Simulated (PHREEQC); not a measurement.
Part of a PHREEQC output (ion-association model, wateq4f.dat) (species under 1e-09 mol/kgw left out):

```
Initial solution 1.

-----------------------------Solution composition------------------------------

	Elements           Molality       Moles

	Li                4.400e-01   4.400e-01
	S(6)              2.200e-01   2.200e-01

----------------------------Description of solution----------------------------

                                       pH  =   7.600      Charge balance
                                       pe  =   4.000
                        Activity of water  =   0.990
                 Ionic strength (mol/kgw)  =   5.440e-01
                       Mass of water (kg)  =   1.000e+00
                 Total alkalinity (eq/kg)  =  -1.268e-16
                       Temperature (°C)  =   5.00
                  Electrical balance (eq)  =  -4.680e-14
 Percent error, 100*(Cat-|An|)/(Cat+|An|)  =  -0.00
                               Iterations  =   5
                                  Total H  = 1.110124e+02
                                  Total O  = 5.638622e+01

----------------------------Distribution of species----------------------------

                                               Log       Log       Log    mole V
   Species          Molality    Activity  Molality  Activity     Gamma  cm³/mol

   OH-             1.151e-07   7.296e-08    -6.939    -7.137    -0.198     (0)
   H+              3.278e-08   2.513e-08    -7.484    -7.600    -0.115      0.00
   H2O             5.551e+01   9.898e-01     1.744    -0.004     0.000     18.02
Li            4.400e-01
   Li+             3.820e-01   2.708e-01    -0.418    -0.567    -0.149     (0)
   LiSO4-          5.799e-02   3.960e-02    -1.237    -1.402    -0.166     (0)
S(6)          2.200e-01
   SO4-2           1.620e-01   3.349e-02    -0.790    -1.475    -0.685     (0)
   LiSO4-          5.799e-02   3.960e-02    -1.237    -1.402    -0.166     (0)
   HSO4-           8.235e-08   5.501e-08    -7.084    -7.260    -0.175     (0)

------------------------------Saturation indices-------------------------------

  Phase               SI** log IAP   log K(278 K,   1 atm)

  H2(g)           -23.20    -26.26   -3.06  H2
  H2O(g)           -2.07     -0.00    2.06  H2O
  O2(g)           -44.08    -46.79   -2.71  O2

**For a gas, SI = log10(fugacity). Fugacity = pressure * phi / 1 atm.
  For ideal gases, phi = 1.
```

Question: What share of the Li does its main species hold, and what mean charge does dissolved Li carry?

Answer: Li+ holds 87 % of the Li; over all its species the charge per Li is 0.74.

This is a speciation only: nothing precipitates in the calculation. Complexes and solids missing from the database can't appear. Constants without temperature data keep their 25 °C values here. Rows of some solids may be left out of the saturation table. The pe isn't typed and stays at its default of 4, so the indices of metals, sulfur and redox gases mean little. Solids whose constants lack an enthalpy keep their 25 °C log K in the table.
